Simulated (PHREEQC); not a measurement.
1.1 mol of Quartz (SiO2) reacts with 1 kg of water at 40 °C by the database's rate law, with 5.9 m² per mol, salt factor 1. O2 is buffered at 0.21 atm. CO2 is held at log p = -1.5 (atm). No other solid was allowed to form.

Model: ion-association model, phreeqc.dat, run in PHREEQC.

```tsv
time (s)	pH	dissolved Si (mol/kgw)	SI of Quartz
70000	4.71	5.25e-8	-3.51
111000	4.71	8.33e-8	-3.31
176000	4.71	1.32e-7	-3.11
279000	4.71	2.09e-7	-2.91
442000	4.71	3.31e-7	-2.71
700000	4.71	5.24e-7	-2.51
1110000	4.71	8.31e-7	-2.31
1760000	4.71	1.32e-6	-2.11
2790000	4.71	2.08e-6	-1.91
4420000	4.71	3.28e-6	-1.71
7000000	4.71	5.17e-6	-1.52
1.11e7	4.71	8.13e-6	-1.32
1.76e7	4.71	1.27e-5	-1.13
2.79e7	4.71	1.97e-5	-0.94
4.42e7	4.71	3.01e-5	-0.75
7.00e7	4.71	4.52e-5	-0.57
```

Complexes and solids missing from the database can't appear. At this temperature some constants are extrapolated from 25 °C, and those without enthalpy data are left unchanged.
